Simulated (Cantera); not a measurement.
Source: NASA polynomial tables (part measured, part estimated), evaluated in Cantera. Values are per mole of reaction as written; species without (g) are pure solids or liquids, kept so even where they would boil at 1 bar.

6 HCl(g) + N2(g) + 2 B → 2 NH3(g) + 2 BCl3(g), with ΔH° = -344.0 kJ and ΔS° = -359.0 J/K at 300 K.

Problem. How far is the shortcut ΔG° ≈ ΔH°(300 K) − T·ΔS°(300 K) from the full temperature-dependent value at 500, 525, 550, 575, 600, 625, 650, 675, 700, 725, 750 K?

Solution. 
```
T (K)  shortcut (kJ)  full (kJ)  difference (kJ)  difference in log10 K
-----  -------------  ---------  ---------------  ---------------------
500           -164.5     -163.1             -1.4                   0.14
525           -155.5     -153.8             -1.7                   0.17
550           -146.5     -144.5             -2.0                   0.19
575           -137.6     -135.3             -2.3                   0.21
600           -128.6     -125.9             -2.6                   0.23
625           -119.6     -116.6             -3.0                   0.25
650           -110.6     -107.3             -3.3                   0.27
675           -101.7      -98.0             -3.7                   0.29
700            -92.7      -88.6             -4.1                   0.30
725            -83.7      -79.3             -4.4                   0.32
750            -74.7      -70.0             -4.8                   0.33
```
The shortcut ignores the heat-capacity change of the reaction.
